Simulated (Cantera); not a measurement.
An isothermal, constant-pressure homogeneous reactor starts with CH4 : CO2 : N2 = 1 : 4.5 : 0.025 (molar parts), at 1375 K and 1.00 bar.

Computed with Cantera and GRI-Mech 3.0 (53 species, 325 reactions).

One state of this run: x CH4 = 0.106; x CO2 = 0.688; x CH2O = 2.42e-6; x CH2 = 2.68e-10; x O2 = <1e-12; x H2O2 = <1e-12. x: mole fraction; the columns are a selection and need not sum to one.

Q: Which value of t (s) does it belong to?
A) 6.18
B) 1.29e-5
C) 40.0
D) 0.00352

A: A, 6.18
